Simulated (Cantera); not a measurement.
A perfectly stirred reactor is fed with 2.92 % C₂H₆, 20.4 % O₂, 76.7 % N₂, at 540000 Pa; it is adiabatic with a 773 K inlet, and is followed from long to short residence time, starting on the burning branch (τ in s: 0.037, 0.013, 0.0047, 0.0017, 0.00059, 0.00021, 7.5e-05, 2.7e-05, 9.5e-06).

Detailed kinetics in Cantera: GRI-Mech 3.0 (53 species, 325 reactions).

### Question
Predict: blow-out, bracketed by the residence times tried; x(C₂H₆) at τ = 37.0 ms; x(O₂) at τ = 37.0 ms; x(CH₄) at τ = 37.0 ms; x(CH₂) at τ = 37.0 ms; x(CH₂O) at τ = 37.0 ms; x(C₂H₆) at τ = 0.590 ms; x(O₂) at τ = 0.590 ms; x(CH₄) at τ = 0.590 ms; x(CH₂) at τ = 0.590 ms; x(CH₂O) at τ = 0.590 ms.

### Answer
- blow-out, bracketed by the residence times tried: burning at 75.0 µs, out at 27.0 µs
- x(C₂H₆) at τ = 37.0 ms: 7.76e-7
- x(O₂) at τ = 37.0 ms: 0.100
- x(CH₄) at τ = 37.0 ms: 2.23e-7
- x(CH₂) at τ = 37.0 ms: 8.01e-9
- x(CH₂O) at τ = 37.0 ms: 3.58e-7
- x(C₂H₆) at τ = 0.590 ms: 1.67e-5
- x(O₂) at τ = 0.590 ms: 0.101
- x(CH₄) at τ = 0.590 ms: 1.56e-6
- x(CH₂) at τ = 0.590 ms: 3.11e-7
- x(CH₂O) at τ = 0.590 ms: 7.68e-6
